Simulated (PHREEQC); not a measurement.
# Acid mine or pickling water (model solution)

Synthetic water in mg/kgw, 25 °C, pH 3.47, pe 8.1: Na 1890; K 86.8; Ca 13.8; Mg 190; Cl 964; S(6) as SO4 3740; Sr 78.4; Zn 3.71; Cu(2) 0.844; Mn(2) 4.31.

Valence states are taken as typed.

Equilibrium calculation in PHREEQC: ion-association model, phreeqc.dat.

Each row changes one thing in this solution. This is a speciation only: nothing precipitates in the calculation.

```
case                                               ionic strength (mol/kgw)  SO4-2 (mol/kgw)  Mg+2 (mol/kgw)  NaSO4- (mol/kgw)  MgSO4 (mol/kgw)  Sr+2 (mol/kgw)  SI of Gypsum (CaSO4:2H2O)  SI of Halite (NaCl)
-------------------------------------------------  ------------------------  ---------------  --------------  ----------------  ---------------  --------------  -------------------------  -------------------
as made                                                               0.126           0.0300         0.00411           0.00404          0.00371        0.000520                      -1.53                -4.48
temperature from 25 to 60 °C at the same typed pH                     0.119           0.0279               ?                 ?                ?        0.000476                      -1.54                -4.52
Zn from 3.71 to 7.42 mg/kgw                                           0.126           0.0300         0.00411           0.00404          0.00371        0.000520                      -1.53                -4.48
```

### Question
Some entries are withheld; supply them.

### Answer

- temperature from 25 to 60 °C at the same typed pH, Mg+2 (mol/kgw): 0.00288
- temperature from 25 to 60 °C at the same typed pH, NaSO4- (mol/kgw): 0.00434
- temperature from 25 to 60 °C at the same typed pH, MgSO4 (mol/kgw): 0.00493

Some of these states are supersaturated (in Celestite, for instance). Constants without temperature data keep their 25 °C values here.
